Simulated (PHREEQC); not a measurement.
PHREEQC input (ion-association model, wateq4f.dat):

```
SOLUTION 1
  temp 25
  units mmol/kgw
  pH 7 charge
  Cl 21
  S(6) 22
  Zn 22
SOLUTION 2
  temp 25
  units mmol/kgw
  pH 7 charge
  Cl 17.8
  Cd 8.9
  B 0.98
  F 3.92
  Pb 0.49
END
SELECTED_OUTPUT 1
  -reset false
  -pH true
  -pe true
  -ionic_strength true
  -water true
  -totals B Cd Cl F Pb S Zn S(-2) S(6)
  -molalities H+ H3BO3 Cd+2 Cl- F- Pb+2 SO4-2 Zn+2 H2BO3- HSO4-
    H2S HS- S-2 O2 OH- BF(OH)3- BF2(OH)2- BF3OH- BF4- HF
    HF2- ZnCl+ ZnCl2 ZnCl3- ZnCl4-2 ZnF+ ZnOH+ Zn(OH)2 Zn(OH)3- Zn(OH)4-2
    ZnOHCl Zn(HS)2 Zn(HS)3- ZnSO4 Zn(SO4)2-2 CdCl+ CdCl2 CdCl3- CdF+ CdF2
    CdOH+ Cd(OH)2 Cd(OH)3- Cd(OH)4-2 Cd2OH+3 CdOHCl CdSO4 CdHS+ Cd(HS)2 Cd(HS)3-
    Cd(HS)4-2 PbCl+ PbCl2 PbCl3- PbCl4-2 PbF+ PbF2 PbF3- PbF4-2 PbOH+
    Pb(OH)2 Pb(OH)3- Pb2OH+3 PbSO4 Pb(HS)2 Pb(HS)3- Pb3(OH)4+2 Pb(OH)4-2 Pb(SO4)2-2 Cd(SO4)2-2
    H2F2
  -saturation_indices PbF2 Matlockite Zn(OH)2-e Zn4(OH)6SO4 Zn5(OH)8Cl2 Cd(OH)2 CdOHCl Litharge Anglesite Cotunnite
    Laurionite Larnakite Goslarite ZnF2 CdF2
PRINT
  -reset false
MIX 1
  1 1
  2 0
EQUILIBRIUM_PHASES 1
  O2(g) -0.68 10
END
# ... the last block is repeated for the other 10 points of share of solution B
```

Selected output (columns that matter, 11 of 11 rows; share of solution B added in front):

```
share of solution B	pH	mu	B	Cd	Cl	F	Pb	S	Zn	si_PbF2	si_Matlockite	si_Zn(OH)2-e	si_Zn4(OH)6SO4	si_Zn5(OH)8Cl2
0	1.8975	0.070816	0	0	0.021	0	0	0.022	0.022	-1000	-1000	-9.8796	-28.128	-37.769
0.1	1.9363	0.066167	9.8e-05	0.00089	0.02068	0.000392	4.9e-05	0.0198	0.0198	-6.9415	-2.0766	-9.8344	-28.049	-37.642
0.2	1.98	0.061465	0.000196	0.00178	0.02036	0.000784	9.8e-05	0.0176	0.0176	-5.9437	-1.4293	-9.7835	-27.962	-37.498
0.3	2.0298	0.056703	0.000294	0.00267	0.02004	0.001176	0.000147	0.0154	0.0154	-5.3123	-1.0271	-9.7256	-27.864	-37.331
0.4	2.0875	0.051871	0.000392	0.00356	0.01972	0.001568	0.000196	0.0132	0.0132	-4.8269	-0.7223	-9.6587	-27.752	-37.136
0.5	2.1561	0.046959	0.00049	0.00445	0.0194	0.00196	0.000245	0.011	0.011	-4.4159	-0.4676	-9.5798	-27.625	-36.903
0.6	2.2403	0.041949	0.000588	0.00534	0.01908	0.002352	0.000294	0.0088	0.0088	-4.04	-0.2376	-9.4842	-27.476	-36.62
0.7	2.3486	0.036821	0.000686	0.00623	0.01876	0.002744	0.000343	0.0066	0.0066	-3.6656	-0.012	-9.3638	-27.301	-36.263
0.8	2.4985	0.031555	0.000784	0.00712	0.01844	0.003136	0.000392	0.0044	0.0044	-3.2524	0.2321	-9.205	-27.103	-35.799
0.9	2.7298	0.026157	0.000882	0.00801	0.01812	0.003528	0.000441	0.0022	0.0022	-2.7357	0.5301	-8.9991	-26.999	-35.267
1	3.1293	0.020785	0.00098	0.0089	0.0178	0.00392	0.00049	0	0	-2.0215	0.9333	-1000	-1000	-1000
```

Along this series the solution becomes supersaturated in solids that the run did not let form, among them Matlockite, Anglesite. Real BF4- forms and hydrolyses slowly; the run takes it at equilibrium.
